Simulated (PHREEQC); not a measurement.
A solution holds 0.017 mol/kgw HNO3, 0.00085 mol/kgw CaCl2 and 0.15 mol/kgw CuCl2, at 25 °C. Closed to the air; pH follows from the charge balance.

The numbers come from PHREEQC with the ion-association model, wateq4f.dat.

Give the saturation index SI = log(IAP/K) of Atacamite (Cu2(OH)3Cl), Tenorite (CuO), before anything precipitates. Which could form?

Atacamite -5.41; Tenorite -5.34. All of them are undersaturated. (pH 1.88.)

A positive SI says that a solid can form, not how fast.
